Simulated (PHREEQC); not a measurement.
PHREEQC input (ion-association model, phreeqc.dat):

```
SOLUTION 1
  temp 25
  units mol/kgw
  pH 7 charge
  F 0.115003
  N(-3) 3.2e-06
  Si 0.018
  Cl 1.3e-05
END
```

Output:

```
Initial solution 1.

-----------------------------Solution composition------------------------------

	Elements           Molality       Moles

	Cl                1.300e-05   1.300e-05
	F                 1.150e-01   1.150e-01
	N(-3)             3.200e-06   3.200e-06
	Si                1.800e-02   1.800e-02

----------------------------Description of solution----------------------------

                                       pH  =   1.516      Charge balance
                                       pe  =   4.000
    Specific Conductance (µS/cm,  25°C)  = 10874
                        Density (g/cm³)  =   0.99891
                               Volume (L)  =   1.00385
                        Activity of water  =   0.999
                 Ionic strength (mol/kgw)  =   5.364e-02
                       Mass of water (kg)  =   1.000e+00
                 Total alkalinity (eq/kg)  =  -1.150e-01
                       Temperature (°C)  =  25.00
                  Electrical balance (eq)  =  -2.038e-12
 Percent error, 100*(Cat-|An|)/(Cat+|An|)  =  -0.00
                               Iterations  =  12
                                  Total H  = 1.110571e+02
                                  Total O  = 5.550702e+01

----------------------------Distribution of species----------------------------

                                               Log       Log       Log    mole V
   Species          Molality    Activity  Molality  Activity     Gamma  cm³/mol

   H+              3.583e-02   3.049e-02    -1.446    -1.516    -0.070      0.00
   OH-             4.110e-13   3.316e-13   -12.386   -12.479    -0.093     -3.86
   H2O             5.551e+01   9.989e-01     1.744    -0.000     0.000     18.07
Cl            1.300e-05
   Cl-             1.300e-05   1.053e-05    -4.886    -4.978    -0.092     18.26
F             1.150e-01
   SiF6-2          1.780e-02   8.093e-03    -1.750    -2.092    -0.342     43.33
   HF              7.975e-03   8.074e-03    -2.098    -2.093     0.005     12.50
   F-              2.189e-04   1.766e-04    -3.660    -3.753    -0.093     -1.13
   HF2-            6.695e-06   5.470e-06    -5.174    -5.262    -0.088     22.25
H(0)          1.300e-14
   H2              6.501e-15   6.582e-15   -14.187   -14.182     0.005     28.61
N(-3)         3.200e-06
   NH4+            3.200e-06   2.546e-06    -5.495    -5.594    -0.099     18.12
   NH3             4.700e-14   4.759e-14   -13.328   -13.322     0.005     24.42
O(0)          0.000e+00
   O2              0.000e+00   0.000e+00   -64.023   -64.018     0.005     30.40
Si            1.800e-02
   SiF6-2          1.780e-02   8.093e-03    -1.750    -2.092    -0.342     43.33
   H4SiO4          2.008e-04   2.033e-04    -3.697    -3.692     0.005     52.08
   H3SiO4-         1.211e-12   9.829e-13   -11.917   -12.007    -0.091     28.16
   H2SiO4-2        4.741e-24   2.193e-24   -23.324   -23.659    -0.335     (0)

------------------------------Saturation indices-------------------------------

  Phase               SI** log IAP   log K(298 K,   1 atm)

  Chalcedony       -0.14     -3.69   -3.55  SiO2
  H2(g)           -11.08    -14.18   -3.10  H2
  H2O(g)           -1.50     -0.00    1.50  H2O
  NH3(g)          -15.12    -13.32    1.80  NH3
  O2(g)           -61.13    -64.02   -2.89  O2
  Quartz            0.29     -3.69   -3.98  SiO2
  SiO2(a)          -0.98     -3.69   -2.71  SiO2

**For a gas, SI = log10(fugacity). Fugacity = pressure * phi / 1 atm.
  For ideal gases, phi = 1.
```

This is a speciation only: nothing precipitates in the calculation. Examples of supersaturated solids here: Quartz (slow to form). Others may be too. SiF6-2 is the database's only silicon fluoride. Rows of some solids may be left out of the saturation table. The pe isn't typed and stays at its default of 4, so the indices of metals, sulfur and redox gases mean little. The printed conductance leaves out ions that have no diffusion coefficient in the database.
